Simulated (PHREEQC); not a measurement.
0.01 g of hydrous ferric oxide (600 m²/g; 0.2 weak and 0.005 strong sites per Fe, Dzombak-Morel constants, diffuse double layer) in 1 kg of water with 0.001 mol/kgw of an inert sodium salt and 5.6e-08 mol Na2SO4 and 1.7e-05 mol CdCl2, at 25 °C; the pH is set by adding NaOH or the inert anion's acid. Oxygen alone is held at its pressure in air (log pO2 = -0.68). CO2 from the air is kept out. No solid was allowed to form.

Equilibrium calculation in PHREEQC: ion-association model, wateq4f.dat.

```csv
pH,S sorbed (%),Cd sorbed (%),surface charge σ (C/m²),surface potential ψ (mV)
4,99.9,0.0,0.118,210
4.5,99.6,0.0,0.079,190
5,(withheld),0.0,0.051,169
5.5,88.5,0.1,0.032,145
6,(withheld),(withheld),(withheld),(withheld)
6.5,12.7,2.5,0.011,94
7,1.8,4.4,0.007,67
7.5,0.3,11.5,0.004,45
8,0.1,28.4,0.003,34
8.5,0.0,46.2,0.002,28
9,0.0,58.1,0.002,24
9.5,0.0,64.0,0.001,(withheld)
10,0.0,66.2,0.001,12
```

Some entries are withheld; supply them.


- 5, S sorbed (%): 98.0
- 6, S sorbed (%): 52.0
- 6, Cd sorbed (%): 0.8
- 6, surface charge σ (C/m²): 0.019
- 6, surface potential ψ (mV): 119
- 9.5, surface potential ψ (mV): 19

Along this series the solution becomes supersaturated in solids that the run did not let form, among them Cd(OH)2. Complexes and solids missing from the database can't appear.
